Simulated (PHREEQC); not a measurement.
PHREEQC input (ion-association model, phreeqc.dat):

```
SOLUTION 1
  temp 25
  pressure 100
  units mol/kgw
  pH 7 charge
  F 0.28
  P 0.00041
  Na 0.05582
  Cl 0.055
END
```

Output (species under 1e-12 mol/kgw left out):

```
Initial solution 1.

-----------------------------Solution composition------------------------------

	Elements           Molality       Moles

	Cl                5.500e-02   5.500e-02
	F                 2.800e-01   2.800e-01
	Na                5.582e-02   5.582e-02
	P                 4.100e-04   4.100e-04

----------------------------Description of solution----------------------------

                                       pH  =   1.727      Charge balance
                                       pe  =   4.000
    Specific Conductance (µS/cm,  25°C)  = 13151
                        Density (g/cm³)  =   1.00600
                               Volume (L)  =   1.00286
                        Activity of water  =   0.993
                 Ionic strength (mol/kgw)  =   7.804e-02
                       Mass of water (kg)  =   1.000e+00
                 Total alkalinity (eq/kg)  =  -2.796e-01
                       Temperature (°C)  =  25.00
                           Pressure (atm)  = 100.00
                  Electrical balance (eq)  =   2.921e-12
 Percent error, 100*(Cat-|An|)/(Cat+|An|)  =   0.00
                               Iterations  =   9
                                  Total H  = 1.112928e+02
                                  Total O  = 5.550786e+01

----------------------------Distribution of species----------------------------

                                               Log       Log       Log    mole V
   Species          Molality    Activity  Molality  Activity     Gamma  cm³/mol

   H+              2.245e-02   1.877e-02    -1.649    -1.727    -0.078      0.00
   H2O             5.551e+01   9.932e-01     1.744    -0.003     0.000     17.99
Cl            5.500e-02
   Cl-             5.500e-02   4.318e-02    -1.260    -1.365    -0.105     18.36
F             2.800e-01
   HF              2.460e-01   2.505e-01    -0.609    -0.601     0.008     12.70
   F-              1.203e-02   9.397e-03    -1.920    -2.027    -0.107     -0.82
   HF2-            1.087e-02   8.657e-03    -1.964    -2.063    -0.099     22.32
   NaF             2.277e-04   2.318e-04    -3.643    -3.635     0.008      7.56
Na            5.582e-02
   Na+             5.559e-02   4.449e-02    -1.255    -1.352    -0.097     -0.83
   NaF             2.277e-04   2.318e-04    -3.643    -3.635     0.008      7.56
   NaHPO4-         3.740e-11   3.006e-11   -10.427   -10.522    -0.095     38.95
P             4.100e-04
   H3PO4           2.762e-04   2.813e-04    -3.559    -3.551     0.008     46.95
   H2PO4-          1.337e-04   1.075e-04    -3.874    -3.969    -0.095     33.38
   HPO4-2          9.648e-10   3.941e-10    -9.016    -9.404    -0.389      7.99
   NaHPO4-         3.740e-11   3.006e-11   -10.427   -10.522    -0.095     38.95

------------------------------Saturation indices-------------------------------

  Phase               SI** log IAP   log K(298 K, 100 atm)

  H2(g)           -11.50    -14.65   -3.15  H2
  H2O(g)           -1.47     -0.00    1.47  H2O
  Halite           -4.30     -2.72    1.59  NaCl
  O2(g)           -60.22    -63.17   -2.95  O2

**For a gas, SI = log10(fugacity). Fugacity = pressure * phi / 1 atm.
  For ideal gases, phi = 1.
```

Precipitation was switched off in this run. Complexes and solids missing from the database can't appear. Under pressure, the constants of complexes without a molar volume in the database are unreliable. Rows of some solids may be left out of the saturation table. The pe isn't typed and stays at its default of 4, so the indices of metals, sulfur and redox gases mean little. The printed conductance leaves out ions that have no diffusion coefficient in the database. Solids without a molar volume get a wrong pressure term in the table.
